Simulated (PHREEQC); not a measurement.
A solution holds 120 mmol/kgw NaHSO4, 100 mmol/kgw Na2HPO4 and 1 mmol/kgw KCl, at 25 °C. Closed to the air; pH follows from the charge balance.

All values are PHREEQC results (ion-association model, wateq4f.dat), not measurements.

Question: Give the saturation index SI = log(IAP/K) of Halite (NaCl), Mirabilite (Na2SO4:10H2O), before anything precipitates. Which could form?

Answer: Halite -5.44; Mirabilite -1.99. All of them are undersaturated. (pH 2.79.)

H3PO4, which wateq4f.dat lacks, is added to it with the constant of phreeqc.dat.

A positive SI says that a solid can form, not how fast.
